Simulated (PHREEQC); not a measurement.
Part of a PHREEQC output (ion-association model, wateq4f.dat) (species under 1e-09 mol/kgw left out):

```
Initial solution 1.

-----------------------------Solution composition------------------------------

	Elements           Molality       Moles

	Ca                1.300e-04   1.300e-04
	Cl                1.700e-05   1.700e-05
	F                 5.600e-04   5.600e-04
	Na                5.770e-04   5.770e-04
	S(6)              1.300e-04   1.300e-04

----------------------------Description of solution----------------------------

                                       pH  =   7.201      Charge balance
                                       pe  =   4.000
                        Activity of water  =   1.000
                 Ionic strength (mol/kgw)  =   1.086e-03
                       Mass of water (kg)  =   1.000e+00
                 Total alkalinity (eq/kg)  =   1.527e-19
                       Temperature (°C)  =  20.00
                  Electrical balance (eq)  =  -4.337e-19
 Percent error, 100*(Cat-|An|)/(Cat+|An|)  =  -0.00
                               Iterations  =   4
                                  Total H  = 1.110124e+02
                                  Total O  = 5.550674e+01

----------------------------Distribution of species----------------------------

                                               Log       Log       Log    mole V
   Species          Molality    Activity  Molality  Activity     Gamma  cm³/mol

   OH-             1.120e-07   1.080e-07    -6.951    -6.967    -0.016     (0)
   H+              6.512e-08   6.288e-08    -7.186    -7.201    -0.015      0.00
   H2O             5.551e+01   1.000e+00     1.744    -0.000     0.000     18.05
Ca            1.300e-04
   Ca+2            1.272e-04   1.100e-04    -3.895    -3.959    -0.063     (0)
   CaSO4           2.304e-06   2.305e-06    -5.637    -5.637     0.000     (0)
   CaF+            4.757e-07   4.587e-07    -6.323    -6.338    -0.016     (0)
Cl            1.700e-05
   Cl-             1.700e-05   1.638e-05    -4.770    -4.786    -0.016     (0)
F             5.600e-04
   F-              5.593e-04   5.390e-04    -3.252    -3.268    -0.016     (0)
   CaF+            4.757e-07   4.587e-07    -6.323    -6.338    -0.016     (0)
   NaF             1.723e-07   1.724e-07    -6.764    -6.763     0.000     (0)
   HF              4.649e-08   4.650e-08    -7.333    -7.333     0.000     (0)
Na            5.770e-04
   Na+             5.765e-04   5.558e-04    -3.239    -3.255    -0.016     (0)
   NaSO4-          3.080e-07   2.970e-07    -6.512    -6.527    -0.016     (0)
   NaF             1.723e-07   1.724e-07    -6.764    -6.763     0.000     (0)
S(6)          1.300e-04
   SO4-2           1.274e-04   1.101e-04    -3.895    -3.958    -0.063     (0)
   CaSO4           2.304e-06   2.305e-06    -5.637    -5.637     0.000     (0)
   NaSO4-          3.080e-07   2.970e-07    -6.512    -6.527    -0.016     (0)

------------------------------Saturation indices-------------------------------

  Phase               SI** log IAP   log K(293 K,   1 atm)

  Fluorite          0.16    -10.50  -10.66  CaF2
  Gypsum           -3.34     -7.92   -4.58  CaSO4:2H2O
  H2(g)           -22.40    -25.53   -3.13  H2
  H2O(g)           -1.64     -0.00    1.64  H2O
  Halite           -9.61     -8.04    1.57  NaCl
  Mirabilite       -9.12    -10.47   -1.35  Na2SO4:10H2O
  O2(g)           -40.10    -42.96   -2.85  O2
  Portlandite     -12.74     10.44   23.19  Ca(OH)2
  Thenardite      -10.30    -10.47   -0.17  Na2SO4

**For a gas, SI = log10(fugacity). Fugacity = pressure * phi / 1 atm.
  For ideal gases, phi = 1.
```

What share of the S does its main species hold, and what mean charge does dissolved S carry?

SO4-2 holds 98 % of the S; over all its species the charge per S is -1.96.

No solid was allowed to form. Examples of supersaturated solids here: Fluorite. Others may be too. Species that the database lacks are ignored. Rows of some solids may be left out of the saturation table. The pe isn't typed and stays at its default of 4, so the indices of metals, sulfur and redox gases mean little.
